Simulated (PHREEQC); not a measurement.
Model water analysis in mg/kgw, 20 °C, pH 6.57, pe 11.8:

```tsv
constituent	mg/kgw
Na	175
K	10.5
Ca	32.6
Mg	8.46
Cl	118
S(6) as SO4	38.8
Alkalinity as HCO3	358
Ba	0.157
Si as SiO2	0.886
Pb	16.8
N(5) as NO3	0.456
Li	0.0762
```

Valence states are taken as typed.

Computed with PHREEQC (ion-association model, phreeqc.dat).

Precipitation was switched off in this run.

**Question.** Estimate the specific conductance, charge-balance error.

**Answer.** specific conductance 888 µS/cm; charge-balance error 1.9 %.

**Question.** In which forms is Ca present?

**Answer.** Ca+2 93 %, CaHCO3+ 4.1 %, CaSO4 2.5 % of the Ca.

Saturation is exceeded, for instance for Cerussite, Barite; the values hold only as long as no solid forms.
